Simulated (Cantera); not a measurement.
A closed system holds: 1 mol CH₃SiH₃, 0.017 mol C₂H₄, a varied amount of H₂, held at 0.0133 bar.

These are equilibrium values from Cantera (NASA tables, ideal gas, pure condensed phases), not measurements of a reactor. Candidate condensed phases: C, C₆H₆, C₇H₈, C₈H₁₈, Si, SiC; 87 gas species. The feed counts by its element totals alone. Rates play no part.

### Question
What condenses at these points (T in °C, n(H₂) in mol): (1677, 63); (1477, 18); (1427, 76); (1427, 25); (1577, 57)?

### Answer
| T (°C) | n(H₂) in mol | condensed phases | Si condensed (%) |
|---|---|---|---|
| 1677 | 63 | SiC | 99.2 |
| 1477 | 18 | C + SiC | 100.0 |
| 1427 | 76 | C + SiC | 100.0 |
| 1427 | 25 | C + SiC | 100.0 |
| 1577 | 57 | C + SiC | 99.9 |
